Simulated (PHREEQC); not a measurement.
Dissolve 0.21 mol NiSO4, 0.00074 mol CaCl2, 4.1e-05 mol HCl and 0.0028 mol NaCl per kg of water at 25 °C. Closed to the air; pH follows from the charge balance.

All values are PHREEQC results (ion-association model, wateq4f.dat), not measurements.

### Question
Give the saturation index SI = log(IAP/K) of Gypsum (CaSO4:2H2O), Ni(OH)2 (Ni(OH)2), before anything precipitates. Which could form?

### Answer
Gypsum -1.10; Ni(OH)2 -2.30. All of them are undersaturated. (pH 5.03.)
